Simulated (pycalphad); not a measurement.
Phase fractions of Si-75.4Ti (at.%)

Computed with pycalphad from the COST 507 light-alloy database (1999), at 1 atm. The database dates from 1999; later assessments differ in places, in temperatures and in the compounds included. Phase fractions are per mole of atoms. Kinetics are ignored, which matters at the lower temperatures.

```json
[
 {"T (K)": "2160", "liquid": "1.000", "SI3TI5": "-", "bcc": "-", "SITI3": "-", "hcp": "-"},
 {"T (K)": "2080", "liquid": "0.912", "SI3TI5": "0.088", "bcc": "-", "SITI3": "-", "hcp": "-"},
 {"T (K)": "2000", "liquid": "0.797", "SI3TI5": "0.203", "bcc": "-", "SITI3": "-", "hcp": "-"},
 {"T (K)": "1920", "liquid": "0.710", "SI3TI5": "0.290", "bcc": "-", "SITI3": "-", "hcp": "-"},
 {"T (K)": "1840", "liquid": "0.640", "SI3TI5": "0.360", "bcc": "-", "SITI3": "-", "hcp": "-"},
 {"T (K)": "1760", "liquid": "0.581", "SI3TI5": "0.419", "bcc": "-", "SITI3": "-", "hcp": "-"},
 {"T (K)": "1680", "liquid": "0.528", "SI3TI5": "0.472", "bcc": "-", "SITI3": "-", "hcp": "-"},
 {"T (K)": "1600", "liquid": "-", "SI3TI5": "0.642", "bcc": "0.358", "SITI3": "-", "hcp": "-"},
 {"T (K)": "1520", "liquid": "-", "SI3TI5": "0.646", "bcc": "0.354", "SITI3": "-", "hcp": "-"},
 {"T (K)": "1440", "liquid": "-", "SI3TI5": "-", "bcc": "0.019", "SITI3": "0.981", "hcp": "-"},
 {"T (K)": "1360", "liquid": "-", "SI3TI5": "-", "bcc": "0.018", "SITI3": "0.982", "hcp": "-"},
 {"T (K)": "1280", "liquid": "-", "SI3TI5": "-", "bcc": "0.017", "SITI3": "0.983", "hcp": "-"},
 {"T (K)": "1200", "liquid": "-", "SI3TI5": "-", "bcc": "0.017", "SITI3": "0.983", "hcp": "-"},
 {"T (K)": "1120", "liquid": "-", "SI3TI5": "-", "bcc": "-", "SITI3": "0.984", "hcp": "0.016"},
 {"T (K)": "1040", "liquid": "-", "SI3TI5": "-", "bcc": "-", "SITI3": "0.984", "hcp": "0.016"},
 {"T (K)": "960", "liquid": "-", "SI3TI5": "-", "bcc": "-", "SITI3": "0.984", "hcp": "0.016"},
 {"T (K)": "880", "liquid": "-", "SI3TI5": "-", "bcc": "-", "SITI3": "0.984", "hcp": "0.016"},
 {"T (K)": "800", "liquid": "-", "SI3TI5": "-", "bcc": "-", "SITI3": "0.984", "hcp": "0.016"},
 {"T (K)": "720", "liquid": "-", "SI3TI5": "-", "bcc": "-", "SITI3": "0.984", "hcp": "0.016"},
 {"T (K)": "640", "liquid": "-", "SI3TI5": "-", "bcc": "-", "SITI3": "0.984", "hcp": "0.016"},
 {"T (K)": "560", "liquid": "-", "SI3TI5": "-", "bcc": "-", "SITI3": "0.984", "hcp": "0.016"}
]
```

Database names, with the compositions (at.%) that they take in these runs: SI3TI5: Ti 63 Si 36; SITI3: Ti 75 Si 25.
